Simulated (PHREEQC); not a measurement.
# Brine: an equilibrium model

A solution holds 3.1 mol KCl, 4.2 mol CaCl2 and 0.077 mol MgCl2 per kg of water, at 25 °C. Closed to the air; pH follows from the charge balance.

Model: Pitzer model, pitzer.dat, run in PHREEQC.

Give the saturation index SI = log(IAP/K) of Bischofite (MgCl2:6H2O), Carnallite (KMgCl3:6H2O), before anything precipitates. Which could form?

Bischofite -3.02; Carnallite -1.50. All of them are undersaturated.
